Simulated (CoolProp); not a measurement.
A single-stage vapour-compression cycle with acetone: evaporating at 284.15 K (dew point), condensing at 317.15 K (bubble point), superheat 2 K, subcooling 8 K, compressor efficiency 0.8, no pressure losses. Each further row changes one setting.

Computed with CoolProp (reference Helmholtz-energy equation of state, Lemmon 2006). It is a short technical equation, of lower accuracy than the large ones.

```json
[
 {"case": "as stated", "cooling COP": "6.55", "pressure ratio": "4.06", "discharge temperature (K)": "344.7", "refrigerating effect (kJ/kg)": "497", "volumetric capacity (kJ/m³)": "200"},
 {"case": "evaporating temperature 289.15 K", "cooling COP": "7.96", "pressure ratio": "3.20", "discharge temperature (K)": "340.0", "refrigerating effect (kJ/kg)": "(withheld)", "volumetric capacity (kJ/m³)": "253"},
 {"case": "condensing temperature 312.15 K", "cooling COP": "7.81", "pressure ratio": "3.36", "discharge temperature (K)": "336.6", "refrigerating effect (kJ/kg)": "508", "volumetric capacity (kJ/m³)": "205"},
 {"case": "subcooling 13 K", "cooling COP": "6.69", "pressure ratio": "4.06", "discharge temperature (K)": "344.7", "refrigerating effect (kJ/kg)": "508", "volumetric capacity (kJ/m³)": "205"},
 {"case": "superheat 12 K", "cooling COP": "6.48", "pressure ratio": "4.06", "discharge temperature (K)": "355.4", "refrigerating effect (kJ/kg)": "(withheld)", "volumetric capacity (kJ/m³)": "198"},
 {"case": "compressor efficiency 0.7", "cooling COP": "5.73", "pressure ratio": "4.06", "discharge temperature (K)": "(withheld)", "refrigerating effect (kJ/kg)": "497", "volumetric capacity (kJ/m³)": "200"}
]
```

Task: Fill in the missing entries.

Result: 
- evaporating temperature 289.15 K, refrigerating effect (kJ/kg): 503
- superheat 12 K, refrigerating effect (kJ/kg): 511
- compressor efficiency 0.7, discharge temperature (K): 351.9
